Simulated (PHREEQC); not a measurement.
Dissolve 1.3 mmol/kgw NaHSO4, 0.053 mmol/kgw Na2CO3 and 12 mmol/kgw KCl at 35 °C. Closed to the air; pH follows from the charge balance.

Equilibrium calculation in PHREEQC: Pitzer model, pitzer.dat.

### Question
Give the saturation index SI = log(IAP/K) of Arcanite (K2SO4), Sylvite (KCl), before anything precipitates. Which could form?

### Answer
Arcanite -5.35; Sylvite -4.95. All of them are undersaturated. (pH 3.02.)

A positive SI says that a solid can form, not how fast.
